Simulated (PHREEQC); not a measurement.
MgCl2 is added in steps, without added water, to 1 kg of water holding 0.002 mol CdCl2, 0.00025 mol H3BO3 and 0.0036 mol MnSO4, at 89 °C. The system is closed to oxygen. CO2 from the air is kept out. The run lets Brucite, Pyrochroite, Cd(OH)2, CdOHCl, Epsomite precipitate or redissolve, and no other solid.

Base run: PHREEQC, ion-association model, wateq4f.dat. Each further column changes one thing. The table gives pH.

```json
[
 {"MgCl2 added (mol)": "0", "base": "5.68", "temperature from 89 to 55 °C": "5.98", "diluted 10-fold with water": "5.94", "no solid may form": "5.68"},
 {"MgCl2 added (mol)": "0.000375", "base": "5.68", "temperature from 89 to 55 °C": "5.98", "diluted 10-fold with water": "5.93", "no solid may form": "5.68"},
 {"MgCl2 added (mol)": "0.0009375", "base": "5.67", "temperature from 89 to 55 °C": "5.97", "diluted 10-fold with water": "5.91", "no solid may form": "5.67"},
 {"MgCl2 added (mol)": "0.001313", "base": "5.67", "temperature from 89 to 55 °C": "5.97", "diluted 10-fold with water": "5.90", "no solid may form": "5.67"},
 {"MgCl2 added (mol)": "0.001875", "base": "5.66", "temperature from 89 to 55 °C": "5.96", "diluted 10-fold with water": "5.89", "no solid may form": "5.66"},
 {"MgCl2 added (mol)": "0.00225", "base": "5.66", "temperature from 89 to 55 °C": "5.96", "diluted 10-fold with water": "5.88", "no solid may form": "5.66"},
 {"MgCl2 added (mol)": "0.002812", "base": "5.65", "temperature from 89 to 55 °C": "5.96", "diluted 10-fold with water": "5.87", "no solid may form": "5.65"},
 {"MgCl2 added (mol)": "0.003187", "base": "5.65", "temperature from 89 to 55 °C": "5.95", "diluted 10-fold with water": "5.86", "no solid may form": "5.65"},
 {"MgCl2 added (mol)": "0.00375", "base": "5.65", "temperature from 89 to 55 °C": "5.95", "diluted 10-fold with water": "5.85", "no solid may form": "5.65"},
 {"MgCl2 added (mol)": "0.004125", "base": "5.64", "temperature from 89 to 55 °C": "5.95", "diluted 10-fold with water": "5.84", "no solid may form": "5.64"},
 {"MgCl2 added (mol)": "0.004687", "base": "5.64", "temperature from 89 to 55 °C": "5.95", "diluted 10-fold with water": "5.83", "no solid may form": "5.64"},
 {"MgCl2 added (mol)": "0.005063", "base": "5.64", "temperature from 89 to 55 °C": "5.94", "diluted 10-fold with water": "5.82", "no solid may form": "5.64"},
 {"MgCl2 added (mol)": "0.005625", "base": "5.63", "temperature from 89 to 55 °C": "5.94", "diluted 10-fold with water": "5.82", "no solid may form": "5.63"},
 {"MgCl2 added (mol)": "0.006", "base": "5.63", "temperature from 89 to 55 °C": "5.94", "diluted 10-fold with water": "5.81", "no solid may form": "5.63"}
]
```

Constants without temperature data keep their 25 °C values here.
